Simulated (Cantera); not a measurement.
Source: NASA polynomial tables (part measured, part estimated), evaluated in Cantera. Values are per mole of reaction as written; species without (g) are pure solids or liquids, kept so even where they would boil at 1 bar.

F₂(g) + Pb(g) = PbF₂

```json
[
 {"T (K)": "748", "ΔH° (kJ)": "-852.6", "ΔS° (J/K)": "-230.2", "ΔG° (kJ)": "-680.4", "log10 K": "47.51", "condensed phases": "PbF₂(s)"},
 {"T (K)": "823", "ΔH° (kJ)": "-848.1", "ΔS° (J/K)": "-224.5", "ΔG° (kJ)": "-663.4", "log10 K": "42.10", "condensed phases": "PbF₂(s)"},
 {"T (K)": "898", "ΔH° (kJ)": "-845.1", "ΔS° (J/K)": "-221.0", "ΔG° (kJ)": "-646.7", "log10 K": "37.62", "condensed phases": "PbF₂(s)"},
 {"T (K)": "973", "ΔH° (kJ)": "-842.8", "ΔS° (J/K)": "-218.5", "ΔG° (kJ)": "-630.2", "log10 K": "33.83", "condensed phases": "PbF₂(s)"},
 {"T (K)": "1048", "ΔH° (kJ)": "…", "ΔS° (J/K)": "…", "ΔG° (kJ)": "…", "log10 K": "…", "condensed phases": "PbF₂(s)"},
 {"T (K)": "1123", "ΔH° (kJ)": "…", "ΔS° (J/K)": "…", "ΔG° (kJ)": "…", "log10 K": "…", "condensed phases": "PbF₂(l)"},
 {"T (K)": "1198", "ΔH° (kJ)": "…", "ΔS° (J/K)": "…", "ΔG° (kJ)": "…", "log10 K": "…", "condensed phases": "PbF₂(l)"},
 {"T (K)": "1273", "ΔH° (kJ)": "-816.0", "ΔS° (J/K)": "-194.5", "ΔG° (kJ)": "-568.4", "log10 K": "23.32", "condensed phases": "PbF₂(l)"},
 {"T (K)": "1348", "ΔH° (kJ)": "-812.2", "ΔS° (J/K)": "-191.7", "ΔG° (kJ)": "-553.9", "log10 K": "21.46", "condensed phases": "PbF₂(l)"},
 {"T (K)": "1423", "ΔH° (kJ)": "-808.5", "ΔS° (J/K)": "-189.0", "ΔG° (kJ)": "-539.6", "log10 K": "19.81", "condensed phases": "PbF₂(l)"}
]
```

### Question
Fill in the missing entries.

### Answer

- 1048, ΔH° (kJ): -840.7
- 1048, ΔS° (J/K): -216.4
- 1048, ΔG° (kJ): -613.9
- 1048, log10 K: 30.60
- 1123, ΔH° (kJ): -823.6
- 1123, ΔS° (J/K): -200.9
- 1123, ΔG° (kJ): -598.0
- 1123, log10 K: 27.82
- 1198, ΔH° (kJ): -819.8
- 1198, ΔS° (J/K): -197.6
- 1198, ΔG° (kJ): -583.1
- 1198, log10 K: 25.42
